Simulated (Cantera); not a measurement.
Input: 1 mol Si, 3.8 mol Br2, 5.2 mol H2, equilibrated at 1425 °C and 0.100 bar.

These are equilibrium values from Cantera (NASA tables, ideal gas, pure condensed phases), not measurements of a reactor. Candidate condensed phases: Br2, Si; 19 gas species. The tables' values for SiBr3, SiBr are old estimates; treat these amounts as uncertain. Equilibrium is a limit: real reactors are often held back by kinetics, nucleation or transport.

Base state: HBr 0.577, H2 0.287, SiBr2 0.0984, Br 0.0255, SiBr3 0.00688, SiBr4 0.00499, SiHBr3 0.000305, H 0.000245 (mole fractions); condensed: gas only.

**Question.** What changes in the equilibrium state with this change: temperature from 1425 °C to 375 °C?

**Answer.** 
```csv
species,before,after
HBr,0.577,0.450
H2,0.287,0.425
SiBr4,0.00499,0.125
SiBr2,0.0984,<1e-9
Br,0.0255,<1e-9
SiBr3,0.00688,<1e-9
H,0.000245,<1e-9
Br2,0.000113,<1e-9
```

**Question.** What changes in the equilibrium state with this change: temperature from 1425 °C to 1275 °C?

**Answer.** 
| species | before | after |
|---|---|---|
| HBr | 0.577 | 0.571 |
| H2 | 0.287 | 0.306 |
| SiBr2 | 0.0984 | 0.0788 |
| SiBr4 | 0.00499 | 0.0234 |
| Br | 0.0255 | 0.00847 |
| SiBr3 | 0.00688 | 0.0107 |
| SiBr | 3.81e-5 | 5.79e-6 |
| H | 0.000245 | 5.40e-5 |
| SiHBr3 | 0.000305 | 0.000966 |
The tables' values for SiBr3 are old estimates; treat these amounts as uncertain.

**Question.** What changes in the equilibrium state with this change: temperature from 1425 °C to 527 °C?

**Answer.** 
```csv
species,before,after
HBr,0.577,0.450
H2,0.287,0.425
SiBr4,0.00499,0.125
SiBr2,0.0984,1.64e-9
Br,0.0255,8.81e-8
H,0.000245,<1e-9
SiBr,3.81e-5,<1e-9
SiBr3,0.00688,3.49e-7
```
